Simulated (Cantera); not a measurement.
Input (Python, Cantera):

```python
import numpy as np
import cantera as ct

gas = ct.Solution("gri30.yaml")
gas.TPX = 475, 230000, {'C2H6': 1, 'O2': 2.33, 'N2': 7}
flame = ct.FreeFlame(gas, width=0.022)
flame.set_refine_criteria(ratio=3, slope=0.08, curve=0.16)
flame.transport_model = "mixture-averaged"
flame.solve(loglevel=0, auto=True)
z, T = flame.grid, flame.T
thick = (T[-1] - T[0]) / np.gradient(T, z).max()
show = ['C2H6', 'O2', 'CH3', 'CH2O', 'CH4', 'NO']
print(f"laminar burning velocity  {flame.velocity[0] * 100:.3f} cm/s")
print(f"burnt temperature         {T[-1]:.1f} K")
print(f"thermal thickness         {thick * 1e3:.4f} mm")
print(f"grid points               {len(z)}")
z0 = z[flame.heat_release_rate.argmax()]
print(f"{'z/mm':>9s}{'T/K':>9s}{'u/(m/s)':>9s}" + "".join(f"{s:>11s}" for s in show))
rows = []
for k in (-3, -2, -1.5, -1, -0.5, -0.25, 0, 0.25, 0.5, 1, 2, 4, 8):
    zz = z0 + k * thick
    rows.append([k * thick, np.interp(zz, z, T), np.interp(zz, z, flame.velocity),
                 *(np.interp(zz, z, flame.X[gas.species_index(s)]) for s in show)])
    print(f"{rows[-1][0] * 1e3:9.3f}{rows[-1][1]:9.1f}{rows[-1][2]:9.3f}" + "".join(f"{x:11.3e}" for x in rows[-1][3:]))
```

Result:

```
laminar burning velocity  61.032 cm/s
burnt temperature         2265.4 K
thermal thickness         0.1894 mm
grid points               150
     z/mm      T/K  u/(m/s)       C2H6         O2        CH3       CH2O        CH4         NO
   -0.568    475.2    0.613  9.648e-02  2.247e-01  3.580e-12  1.286e-07  1.997e-06  1.483e-10
   -0.379    477.7    0.619  9.590e-02  2.232e-01  4.708e-11  2.332e-06  2.174e-05  1.924e-09
   -0.284    490.4    0.641  9.493e-02  2.203e-01  4.536e-10  1.917e-05  1.162e-04  1.252e-08
   -0.189    586.9    0.783  9.052e-02  2.082e-01  5.220e-08  2.401e-04  8.141e-04  1.573e-07
   -0.095   1069.7    1.499  5.989e-02  1.519e-01  1.545e-04  2.163e-03  4.653e-03  3.407e-06
   -0.047   1500.2    2.182  2.329e-02  9.734e-02  2.134e-03  2.518e-03  8.191e-03  9.526e-06
    0.000   1881.5    2.816  1.555e-03  4.436e-02  3.684e-03  7.309e-04  6.902e-03  1.877e-05
    0.047   2086.2    3.146  1.945e-05  1.584e-02  1.836e-03  1.873e-04  2.501e-03  3.374e-05
    0.095   2168.3    3.270  1.216e-06  5.388e-03  8.080e-04  7.060e-05  8.688e-04  5.085e-05
    0.189   2217.4    3.338  5.062e-08  7.403e-04  1.919e-04  1.512e-05  1.959e-04  7.895e-05
    0.379   2237.7    3.364  1.131e-09  6.869e-05  2.860e-05  2.027e-06  3.363e-05  1.111e-04
    0.758   2248.1    3.377  8.858e-12  2.981e-05  2.421e-06  1.599e-07  3.459e-06  1.391e-04
    1.516   2256.3    3.388  2.379e-14  1.680e-05  1.109e-07  1.465e-08  2.013e-07  1.567e-04
```

Computed with Cantera and GRI-Mech 3.0 (53 species, 325 reactions). Burning velocities carry a grid error of a few per cent, more on coarse grids.
